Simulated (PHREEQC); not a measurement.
PHREEQC input (ion-association model, phreeqc.dat):

```
SOLUTION 1
  temp 25
  units mol/kgw
  pH 7 charge
  N(5) 0.0036
  Si 2.6e-08
  P 0.0013
  K 0.0013
END
```

Output (species under 1e-10 mol/kgw left out):

```
Initial solution 1.

-----------------------------Solution composition------------------------------

	Elements           Molality       Moles

	K                 1.300e-03   1.300e-03
	N(5)              3.600e-03   3.600e-03
	P                 1.300e-03   1.300e-03
	Si                2.600e-08   2.600e-08

----------------------------Description of solution----------------------------

                                       pH  =   2.521      Charge balance
                                       pe  =   4.000
    Specific Conductance (µS/cm,  25°C)  = 1434
                        Density (g/cm³)  =   0.99728
                               Volume (L)  =   1.00313
                        Activity of water  =   1.000
                 Ionic strength (mol/kgw)  =   4.520e-03
                       Mass of water (kg)  =   1.000e+00
                 Total alkalinity (eq/kg)  =  -3.600e-03
                       Temperature (°C)  =  25.00
                  Electrical balance (eq)  =  -2.182e-14
 Percent error, 100*(Cat-|An|)/(Cat+|An|)  =  -0.00
                               Iterations  =   9
                                  Total H  = 1.110186e+02
                                  Total O  = 5.552222e+01

----------------------------Distribution of species----------------------------

                                               Log       Log       Log    mole V
   Species          Molality    Activity  Molality  Activity     Gamma  cm³/mol

   H+              3.220e-03   3.015e-03    -2.492    -2.521    -0.029      0.00
   H2O             5.551e+01   9.998e-01     1.744    -0.000     0.000     18.07
K             1.300e-03
   K+              1.300e-03   1.208e-03    -2.886    -2.918    -0.032      9.04
N(5)          3.600e-03
   NO3-            3.600e-03   3.343e-03    -2.444    -2.476    -0.032     29.52
P             1.300e-03
   H2PO4-          9.199e-04   8.572e-04    -3.036    -3.067    -0.031     33.25
   H3PO4           3.801e-04   3.805e-04    -3.420    -3.420     0.000     47.41
   HPO4-2          2.346e-08   1.765e-08    -7.630    -7.753    -0.124      6.84
Si            2.600e-08
   H4SiO4          2.600e-08   2.603e-08    -7.585    -7.585     0.000     52.08

------------------------------Saturation indices-------------------------------

  Phase               SI** log IAP   log K(298 K,   1 atm)

  Chalcedony       -4.03     -7.58   -3.55  SiO2
  H2(g)           -13.09    -16.19   -3.10  H2
  H2O(g)           -1.50     -0.00    1.50  H2O
  O2(g)           -57.10    -60.00   -2.89  O2
  Quartz           -3.60     -7.58   -3.98  SiO2
  SiO2(a)          -4.87     -7.58   -2.71  SiO2

**For a gas, SI = log10(fugacity). Fugacity = pressure * phi / 1 atm.
  For ideal gases, phi = 1.
```

This is a speciation only: nothing precipitates in the calculation. Rows of some solids may be left out of the saturation table. The pe isn't typed and stays at its default of 4, so the indices of metals, sulfur and redox gases mean little.
